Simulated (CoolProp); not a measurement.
A single-stage vapour-compression cycle with CHF3 (R23): evaporating at 203.15 K (dew point), condensing at 231.15 K (bubble point), superheat 2 K, subcooling 2 K, compressor efficiency 0.65, no pressure losses. Each further row changes one setting.

Computed with CoolProp (reference Helmholtz-energy equation of state, Penoncello 2003).

```tsv
case	cooling COP	pressure ratio	discharge temperature (K)	refrigerating effect (kJ/kg)	volumetric capacity (kJ/m³)
as stated	4.12	3.38	280.8	197	1670
evaporating temperature 208.15 K	[?]	[?]	270.4	199	2120
condensing temperature 226.15 K	5.14	2.79	268.1	203	1720
subcooling 7 K	[?]	3.38	280.8	203	1720
superheat 12 K	4.02	3.38	293.7	204	[?]
compressor efficiency 0.55	3.48	3.38	291.9	197	1670
```

What belongs in the gaps?


- evaporating temperature 208.15 K, cooling COP: 5.26
- evaporating temperature 208.15 K, pressure ratio: 2.65
- subcooling 7 K, cooling COP: 4.26
- superheat 12 K, volumetric capacity (kJ/m³): 1630
